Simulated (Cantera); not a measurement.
Input (Python, Cantera):

```python
import numpy as np
import cantera as ct

gas = ct.Solution("gri30.yaml")
gas.TPX = 673, 100000, {'C2H4': 1, 'O2': 1.88, 'N2': 7.05}
inlet = ct.Reservoir(gas, clone=True)
gas.equilibrate("HP")  # start burning
reactor = ct.IdealGasConstPressureReactor(gas, energy="on", clone=False)
exhaust = ct.Reservoir(gas, clone=True)
tau = [0.057, 0.026, 0.011, 0.0052, 0.0023, 0.001, 0.00047, 0.00021, 9.5e-05, 4.3e-05, 1.9e-05, 8.7e-06][0]
for a, b in ((inlet, reactor), (reactor, exhaust)):
    ct.MassFlowController(a, b, mdot=lambda t: reactor.mass / tau)
net = ct.ReactorNet([reactor])
show = ['C2H4', 'O2', 'HCO', 'CH4', 'H2O2', 'OH']

rows = []
print(f"{'tau/s':>10s}{'T/K':>9s}" + "".join(f"{s:>11s}" for s in show))
for tau in [0.057, 0.026, 0.011, 0.0052, 0.0023, 0.001, 0.00047, 0.00021, 9.5e-05, 4.3e-05, 1.9e-05, 8.7e-06]:
    net.initial_time = 0.0
    net.advance(30 * tau)
    before = gas.X
    net.advance(40 * tau)
    drift = np.max(np.abs(gas.X - before) / (gas.X + 1e-9))
    rows.append([gas.T, *gas[show].X, drift])
    print(f"{tau:10.3e}{gas.T:9.1f}" + "".join(f"{x:11.3e}" for x in gas[show].X))
```

It prints:

```
     tau/s      T/K       C2H4         O2        HCO        CH4       H2O2         OH
 5.700e-02   2376.6  1.664e-06  9.707e-05  1.695e-07  3.352e-06  6.537e-09  1.655e-03
 2.600e-02   2368.1  3.199e-06  1.472e-04  2.456e-07  4.717e-06  8.456e-09  1.915e-03
 1.100e-02   2355.6  6.417e-06  2.424e-04  4.058e-07  6.386e-06  1.150e-08  2.288e-03
 5.200e-03   2342.4  1.180e-05  3.796e-04  6.695e-07  8.336e-06  1.496e-08  2.656e-03
 2.300e-03   2326.7  2.346e-05  6.267e-04  1.222e-06  1.189e-05  1.958e-08  3.048e-03
 1.000e-03   2310.1  4.929e-05  1.080e-03  2.389e-06  1.897e-05  2.571e-08  3.378e-03
 4.700e-04   2293.4  1.008e-04  1.858e-03  4.587e-06  3.154e-05  3.428e-08  3.592e-03
 2.100e-04   2268.3  2.266e-04  3.528e-03  9.547e-06  5.699e-05  5.245e-08  3.740e-03
 9.500e-05   2223.6  5.371e-04  7.048e-03  2.040e-05  1.039e-04  9.727e-08  3.794e-03
 4.300e-05   2127.1  1.489e-03  1.545e-02  4.672e-05  2.096e-04  2.422e-07  3.547e-03
 1.900e-05    673.0  1.007e-01  1.893e-01  6.452e-24  2.130e-17  8.511e-18  1.915e-22
 8.700e-06    673.0  1.007e-01  1.893e-01  3.430e-27  1.165e-20  4.657e-21  1.016e-25
```

Cantera simulation using GRI-Mech 3.0 (53 species, 325 reactions); the numbers are that mechanism's predictions, not measurements. GRI-Mech 3.0 was tuned for natural gas; its chemistry of ethylene as a main component is partial and can be far from experiment.
